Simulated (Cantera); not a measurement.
## Reactions in the system C-Cu-F-H

Source: NASA polynomial tables (part measured, part estimated), evaluated in Cantera. Values are per mole of reaction as written; species without (g) are pure solids or liquids, kept so even where they would boil at 1 bar.

CuF2 + 2 CHF3(g) ⇌ H2(g) + Cu + 2 CF4(g)

```json
[
 {"T (K)": "300", "ΔH° (kJ)": "59.3", "ΔS° (J/K)": "89.9", "ΔG° (kJ)": "32.3", "log10 K": "-5.62", "condensed phases": "CuF2(s), Cu(s)"},
 {"T (K)": "1348", "ΔH° (kJ)": "-7.6", "ΔS° (J/K)": "30.1", "ΔG° (kJ)": "-48.1", "log10 K": "1.86", "condensed phases": "CuF2(l), Cu(s)"},
 {"T (K)": "1423", "ΔH° (kJ)": "3.7", "ΔS° (J/K)": "38.4", "ΔG° (kJ)": "-51.0", "log10 K": "1.87", "condensed phases": "CuF2(l), Cu(l)"},
 {"T (K)": "1498", "ΔH° (kJ)": "1.8", "ΔS° (J/K)": "37.1", "ΔG° (kJ)": "-53.8", "log10 K": "1.88", "condensed phases": "CuF2(l), Cu(l)"},
 {"T (K)": "1573", "ΔH° (kJ)": "-0.1", "ΔS° (J/K)": "35.9", "ΔG° (kJ)": "-56.5", "log10 K": "1.88", "condensed phases": "CuF2(l), Cu(l)"},
 {"T (K)": "1648", "ΔH° (kJ)": "-2.0", "ΔS° (J/K)": "34.7", "ΔG° (kJ)": "-59.2", "log10 K": "1.88", "condensed phases": "CuF2(l), Cu(l)"},
 {"T (K)": "1723", "ΔH° (kJ)": "-4.0", "ΔS° (J/K)": "33.5", "ΔG° (kJ)": "-61.7", "log10 K": "1.87", "condensed phases": "CuF2(l), Cu(l)"},
 {"T (K)": "1798", "ΔH° (kJ)": "-6.0", "ΔS° (J/K)": "32.4", "ΔG° (kJ)": "-64.2", "log10 K": "1.86", "condensed phases": "CuF2(l), Cu(l)"},
 {"T (K)": "1873", "ΔH° (kJ)": "-8.0", "ΔS° (J/K)": "31.3", "ΔG° (kJ)": "-66.6", "log10 K": "1.86", "condensed phases": "CuF2(l), Cu(l)"},
 {"T (K)": "1948", "ΔH° (kJ)": "-10.0", "ΔS° (J/K)": "30.2", "ΔG° (kJ)": "-68.9", "log10 K": "1.85", "condensed phases": "CuF2(l), Cu(l)"},
 {"T (K)": "2023", "ΔH° (kJ)": "-12.0", "ΔS° (J/K)": "29.2", "ΔG° (kJ)": "-71.1", "log10 K": "1.84", "condensed phases": "CuF2(l), Cu(l)"}
]
```
